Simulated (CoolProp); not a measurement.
A single-stage vapour-compression cycle with the fluid: evaporating at 225.15 K (dew point), condensing at 261.15 K (bubble point), superheat 0 K, subcooling 8 K, compressor efficiency 0.9, no pressure losses. The same conditions are run with several fluids, on thermodynamics alone (safety and materials aside).

Computed with CoolProp (reference Helmholtz-energy equation of state of each fluid (sulfur dioxide: Gao 2016; R134a: Tillner-Roth 1994; R125: Lemmon 2005; R1234yf: Lemmon 2022; 1-butene: Lemmon 2005; ethane: Bücker 2006)).

Q: Rank sulfur dioxide, R134a, R125, R1234yf, 1-butene, ethane by cooling COP, highest first.

A: 1-butene (5.25), R134a (5.19), R1234yf (5.16), R125 (5.07), sulfur dioxide (4.91), ethane (4.82)

```json
[
 {"fluid": "sulfur dioxide", "pressure ratio": "7.04", "discharge temperature (K)": "352.8", "refrigerating effect (kJ/kg)": "384", "volumetric capacity (kJ/m³)": "174"},
 {"fluid": "R134a", "pressure ratio": "5.60", "discharge temperature (K)": "279.0", "refrigerating effect (kJ/kg)": "195", "volumetric capacity (kJ/m³)": "359"},
 {"fluid": "R125", "pressure ratio": "4.42", "discharge temperature (K)": "268.8", "refrigerating effect (kJ/kg)": "132", "volumetric capacity (kJ/m³)": "899"},
 {"fluid": "R1234yf", "pressure ratio": "4.97", "discharge temperature (K)": "267.8", "refrigerating effect (kJ/kg)": "156", "volumetric capacity (kJ/m³)": "405"},
 {"fluid": "1-butene", "pressure ratio": "5.77", "discharge temperature (K)": "279.8", "refrigerating effect (kJ/kg)": "371", "volumetric capacity (kJ/m³)": "157"},
 {"fluid": "ethane", "pressure ratio": "2.98", "discharge temperature (K)": "284.0", "refrigerating effect (kJ/kg)": "346", "volumetric capacity (kJ/m³)": "3730"}
]
```
